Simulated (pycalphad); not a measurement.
## Phase fractions of Ti-3.238Si-1.414V (wt.%)

Source of the numbers: pycalphad with the COST 507 light-alloy database (1999); pressure 1 atm. These are 1990s assessments: newer ones move some temperatures and phases. Not assessed as a whole: an extrapolation from subsystems, which can miss ternary compounds. Amounts are mole fractions of atoms. Diffusion is slow at the low end, where real alloys seldom reach equilibrium.

```csv
T (K),liquid,bcc,SI3TI5,SITI3,hcp
1850,1.000,-,-,-,-
1770,0.580,0.420,-,-,-
1690,0.325,0.675,-,-,-
1610,-,0.993,0.007,-,-
1530,-,0.976,0.024,-,-
1450,-,0.959,0.041,-,-
1370,-,0.907,-,0.093,-
1290,-,0.876,-,0.124,-
1210,-,0.850,-,0.150,-
1130,-,0.830,-,0.170,-
1050,-,0.150,-,0.195,0.655
970,-,0.031,-,0.201,0.769
890,-,0.008,-,0.203,0.789
810,-,0.006,-,0.204,0.790
730,-,0.007,-,0.206,0.787
650,-,0.009,-,0.207,0.784
570,-,0.011,-,0.208,0.781
```

Database names, with the compositions (at.%) that they take in these runs: SI3TI5: Ti 64 Si 36; SITI3: Ti 75 Si 25.
